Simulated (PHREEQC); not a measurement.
Part of a PHREEQC output (ion-association model, phreeqc.dat) (species under 1e-09 mol/kgw left out):

```
Initial solution 1.

-----------------------------Solution composition------------------------------

	Elements           Molality       Moles

	F                 1.860e-03   1.860e-03
	N(-3)             1.300e-04   1.300e-04

----------------------------Description of solution----------------------------

                                       pH  =   3.085      Charge balance
                                       pe  =   4.000
    Specific Conductance (µS/cm,   9°C)  = 230
                        Density (g/cm³)  =   0.99984
                               Volume (L)  =   1.00020
                        Activity of water  =   1.000
                 Ionic strength (mol/kgw)  =   9.805e-04
                       Mass of water (kg)  =   1.000e+00
                 Total alkalinity (eq/kg)  =  -1.730e-03
                       Temperature (°C)  =   8.60
                  Electrical balance (eq)  =   3.274e-19
 Percent error, 100*(Cat-|An|)/(Cat+|An|)  =   0.00
                               Iterations  =   7
                                  Total H  = 1.110147e+02
                                  Total O  = 5.550622e+01

----------------------------Distribution of species----------------------------

                                               Log       Log       Log    mole V
   Species          Molality    Activity  Molality  Activity     Gamma  cm³/mol

   H+              8.505e-04   8.230e-04    -3.070    -3.085    -0.014      0.00
   H2O             5.551e+01   1.000e+00     1.744    -0.000     0.000     18.02
F             1.860e-03
   F-              9.777e-04   9.444e-04    -3.010    -3.025    -0.015     -1.74
   HF              8.767e-04   8.769e-04    -3.057    -3.057     0.000     11.53
   HF2-            2.796e-06   2.702e-06    -5.553    -5.568    -0.015     20.95
N(-3)         1.300e-04
   NH4+            1.300e-04   1.255e-04    -3.886    -3.901    -0.015     17.20

------------------------------Saturation indices-------------------------------

  Phase               SI** log IAP   log K(281 K,   1 atm)

  H2(g)           -14.19    -17.24   -3.05  H2
  H2O(g)           -1.95     -0.00    1.95  H2O
  NH3(g)          -12.76    -10.59    2.16  NH3
  O2(g)           -60.74    -63.49   -2.75  O2

**For a gas, SI = log10(fugacity). Fugacity = pressure * phi / 1 atm.
  For ideal gases, phi = 1.
```

**Question.** What share of the F does its main species hold, and what mean charge does dissolved F carry?

**Answer.** F- holds 53 % of the F; over all its species the charge per F is -0.53.

No solid was allowed to form. At this temperature some constants are extrapolated from 25 °C, and those without enthalpy data are left unchanged. Rows of some solids may be left out of the saturation table. The pe isn't typed and stays at its default of 4, so the indices of metals, sulfur and redox gases mean little. Solids whose constants lack an enthalpy keep their 25 °C log K in the table.
